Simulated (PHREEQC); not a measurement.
Dissolve 0.13 mol/kgw HF, 0.00027 mol/kgw NH4HF2 and 0.00017 mol/kgw H3PO4 at 18 °C. It is in equilibrium with CO2 at log p = -3.4 (atm). Otherwise closed; pH follows from the charge balance.

Model: ion-association model, phreeqc.dat, run in PHREEQC.

```csv
quantity,before,after
pH,1.96,2.56
HF (mol/kgw),0.115,0.0103
F- (mol/kgw),0.00878,0.00298
HF2- (mol/kgw),0.00363,0.000111
H3PO4 (mol/kgw),9.73e-5,4.45e-5
```

Q: Name the change that produced these shifts.
A. HF left out
B. H3PO4 from 0.00017 to 0.000255 mol/kgw
C. HF from 0.13 to 0.013 mol/kgw
D. temperature from 18 to 25 °C
E. NH4HF2 replaced by NaHF2 at the same molality

A: C, HF from 0.13 to 0.013 mol/kgw

No solid was allowed to form.
